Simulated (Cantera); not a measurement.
A perfectly stirred reactor is fed with C2H4 : O2 : N2 = 1 : 1.76 : 6.64 (molar parts), equivalence ratio 1.7, at 0.987 atm; it is adiabatic with a 573 K inlet, and is followed from long to short residence time, starting on the burning branch (τ in s: 0.12, 0.051, 0.021, 0.0086, 0.0035, 0.0014, 0.00059, 0.00024, 9.9e-05, 4.1e-05, 1.7e-05, 6.8e-06).

Cantera simulation using GRI-Mech 3.0 (53 species, 325 reactions); the numbers are that mechanism's predictions, not measurements. GRI-Mech 3.0 was tuned for natural gas; its chemistry of ethylene as a main component is partial and can be far from experiment.

Q: What does this change do: inlet temperature 573 to 325 K?

A: 
```csv
quantity,before,after
"blow-out, bracketed by the residence times tried","burning at 41.0 µs, out at 17.0 µs","burning at 99.0 µs, out at 41.0 µs"
x(C2H4) at τ = 0.120 s,1.75e-6,4.69e-6
x(O2) at τ = 0.120 s,3.35e-5,5.14e-5
x(N2O) at τ = 0.120 s,1.12e-8,1.39e-8
x(O) at τ = 0.120 s,1.90e-5,4.69e-6
x(CH2CO) at τ = 0.120 s,6.61e-7,2.04e-6
x(C2H4) at τ = 0.590 ms,0.000152,0.000314
x(O2) at τ = 0.590 ms,0.00176,0.00275
x(N2O) at τ = 0.590 ms,1.46e-7,8.69e-8
x(O) at τ = 0.590 ms,0.000176,9.76e-5
x(CH2CO) at τ = 0.590 ms,2.72e-5,4.71e-5
```

Q: What does this change do: C2H4 1 to 0.75 parts?

A: 
```csv
quantity,before,after
"blow-out, bracketed by the residence times tried","burning at 41.0 µs, out at 17.0 µs","burning at 41.0 µs, out at 17.0 µs"
x(C2H4) at τ = 0.120 s,1.75e-6,5.39e-7
x(O2) at τ = 0.120 s,3.35e-5,0.00103
x(N2O) at τ = 0.120 s,1.12e-8,7.13e-8
x(O) at τ = 0.120 s,1.90e-5,0.000449
x(CH2CO) at τ = 0.120 s,6.61e-7,1.08e-7
x(C2H4) at τ = 0.590 ms,0.000152,4.70e-5
x(O2) at τ = 0.590 ms,0.00176,0.00669
x(N2O) at τ = 0.590 ms,1.46e-7,6.48e-8
x(O) at τ = 0.590 ms,0.000176,0.00307
x(CH2CO) at τ = 0.590 ms,2.72e-5,1.19e-5
```
